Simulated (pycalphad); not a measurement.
An equivalent pycalphad script:

```python
from pycalphad import Database, equilibrium, calculate, variables as v
import numpy as np
db = Database('COST507.tdb')
comps = ['AL', 'N', 'VA']
phases = ['ALN', 'FCC_A1', 'GAS', 'LIQUID']
eq = equilibrium(db, comps, phases, {v.X('N'): 0.2175, v.T: np.arange(1850, 499, -25), v.P: 101325, v.N: 1}, output=['HM', 'SM'])
```

All values are pycalphad results on the COST 507 light-alloy database (1999) (1 atm), not direct measurements. The data set is of 1999 and partly superseded. Amounts are mole fractions of atoms. Kinetics are ignored, which matters at the lower temperatures.

Results at three of the temperatures:

```
T = 1525.00 K, P = 101325 Pa, N = 1 mol of atoms
G = -135230 J/mol, H = -30035 J/mol, S = 68.98 J/(mol K)  (SER reference)
chemical potentials (J/mol): Al -85102, N -315579
phase             fraction      x(Al)       x(N)
LIQUID              0.5658     0.9993   0.000749
ALN                 0.4342     0.5000     0.5000
```

```
T = 1150.00 K, P = 101325 Pa, N = 1 mol of atoms
G = -110813 J/mol, H = -40805 J/mol, S = 60.88 J/(mol K)  (SER reference)
chemical potentials (J/mol): Al -54063, N -314983
phase             fraction      x(Al)       x(N)
LIQUID              0.5655     0.9996   0.000422
ALN                 0.4345     0.5000     0.5000
```

```
T = 1000.00 K, P = 101325 Pa, N = 1 mol of atoms
G = -101974 J/mol, H = -45081 J/mol, S = 56.89 J/(mol K)  (SER reference)
chemical potentials (J/mol): Al -42677, N -315306
phase             fraction      x(Al)       x(N)
LIQUID              0.5653     0.9997   0.000297
ALN                 0.4347     0.5000     0.5000
```

Changes of the phase set, refined by bisection:

| T (°C) | phases above | phases below |
|---|---|---|
| 660.2 | ALN + LIQUID | ALN + FCC_A1 |

Database names, with the compositions (at.%) that they take in these runs: ALN: Al 50 N 50. FCC_A1 is fcc.
